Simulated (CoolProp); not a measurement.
A single-stage vapour-compression cycle with the fluid: evaporating at 329.15 K (dew point), condensing at 391.15 K (bubble point), superheat 10 K, subcooling 0 K, compressor efficiency 0.75, no pressure losses. The same conditions are run with several fluids, on thermodynamics alone (safety and materials aside).

Computed with CoolProp (reference Helmholtz-energy equation of state of each fluid (R142b: Lemmon 2006; tetrahydrofuran: Fiedler 2023; n-pentane: Thol 2019; R21: Platzer 1990; cyclohexane: Zhou 2014; acetone: Lemmon 2006)). The equations of Platzer and Polt are older, rougher fits.

Q: Rank R142b, tetrahydrofuran, n-pentane, R21, cyclohexane, acetone by cooling COP, highest first.

A: tetrahydrofuran (3.27), acetone (3.25), cyclohexane (3.09), R21 (2.99), n-pentane (2.68), R142b (2.26)

| fluid | pressure ratio | discharge temperature (K) | refrigerating effect (kJ/kg) | volumetric capacity (kJ/m³) |
|---|---|---|---|---|
| R142b | 3.65 | 407.7 | 90.1 | 2990 |
| tetrahydrofuran | 5.85 | 413.7 | 313 | 593 |
| n-pentane | 4.56 | 391.1 | 195 | 1010 |
| R21 | 4.05 | 430.0 | 146 | 2740 |
| cyclohexane | 6.09 | 394.4 | 253 | 348 |
| acetone | 5.71 | 423.3 | 372 | 810 |

The compression ends wet for: n-pentane.
